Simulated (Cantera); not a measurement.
A perfectly stirred reactor is fed with C2H4 : O2 : N2 = 1 : 5.17 : 19.4 (molar parts), at 10.9 atm; it is adiabatic with a 375 K inlet, and is followed from long to short residence time, starting on the burning branch (τ in s: 0.04, 0.016, 0.0067, 0.0028, 0.0011, 0.00047, 0.00019, 8e-05, 3.3e-05, 1.4e-05).

Detailed kinetics in Cantera: GRI-Mech 3.0 (53 species, 325 reactions). GRI-Mech 3.0 was tuned for natural gas; its chemistry of ethylene as a main component is partial and can be far from experiment.

x: mole fraction; the columns are a selection and need not sum to one.

| τ (s) | T (K) | x C2H4 | x O2 | x HO2 | x NO | x C2H6 |
|---|---|---|---|---|---|---|
| 0.040 | 1832 | 4.24e-6 | 0.0848 | 1.84e-6 | 2.25e-5 | 2.97e-12 |
| 0.016 | 1830 | 8.41e-6 | 0.0849 | 2.73e-6 | 1.67e-5 | 1.29e-11 |
| 0.0067 | 1826 | 1.54e-5 | 0.0850 | 4.41e-6 | 1.44e-5 | 4.94e-11 |
| 0.0028 | 1820 | 2.75e-5 | 0.0853 | 7.58e-6 | 1.32e-5 | 1.80e-10 |
| 0.0011 | 1809 | 5.04e-5 | 0.0858 | 1.40e-5 | 1.17e-5 | 6.94e-10 |
| 0.00047 | 1791 | 8.83e-5 | 0.0867 | 2.52e-5 | 9.35e-6 | … |
| 0.00019 | 1755 | 0.000170 | 0.0888 | 4.92e-5 | 6.17e-6 | … |
| 8.0e-5 | 1674 | 0.000412 | 0.0941 | 0.000111 | 2.61e-6 | … |
| 3.3e-5 | 375 | 0.0391 | 0.202 | <1e-12 | <1e-12 | <1e-12 |
| 1.4e-5 | 375 | 0.0391 | 0.202 | <1e-12 | <1e-12 | <1e-12 |

Some entries are withheld; supply them.


- 0.00047, x C2H6: 2.42e-9
- 0.00019, x C2H6: 1.08e-8
- 8.0e-5, x C2H6: 9.30e-8
